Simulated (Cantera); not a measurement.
An adiabatic, constant-volume homogeneous reactor starts with C2H4 : O2 : N2 = 1 : 1.76 : 6.64 (molar parts), equivalence ratio 1.7, at 1700 K and 0.220 bar.

Detailed kinetics in Cantera: GRI-Mech 3.0 (53 species, 325 reactions). GRI-Mech 3.0 was tuned for natural gas; its chemistry of ethylene as a main component is partial and can be far from experiment. Above 3000 K some thermodynamic fits are extrapolated.

One state of this run: T (K) = 2950; P (bar) = 0.455; x C2H4 = <1e-12; x O2 = 0.00362; x C2H2 = <1e-12; x HO2 = 1.30e-6; x CO2 = 0.0229; x C2H6 = <1e-12. x: mole fraction; the columns are a selection and need not sum to one.

Q: Which value of t (s) does it belong to?
A) 1.78e-5
B) 5.33e-5
C) 2.00e-6
D) 0.00142

A: D, 0.00142
